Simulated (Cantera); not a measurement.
Input: 1 mol CH3SiCl3, 0.0075 mol C3H8, a varied amount of H2, held at 1.33 mbar.

Method: chemical equilibrium by Gibbs-energy minimisation in Cantera with the NASA 1993 tables (ideal gas, pure condensed phases). Candidate condensed phases: C, C6H6, C7H8, C8H18, Si, SiC; 109 gas species. The feed counts by its element totals alone. The tables' values for SiCl3 are old estimates. The numbers say what is thermodynamically allowed, not how fast it happens.

Q: What condenses at these points (T in °C, n(H2) in mol): (952, 36); (2302, 15); (1702, 88); (1102, 57); (1552, 790); (2302, 36); (1852, 140)?

A: 
```csv
T (°C),n(H2) in mol,condensed phases,Si condensed (%)
952,36,C + SiC,99.9
2302,15,C,0.0
1702,88,C + SiC,85.8
1102,57,C + SiC,99.8
1552,790,SiC,87.6
2302,36,gas only,0.0
1852,140,C,0.0
```
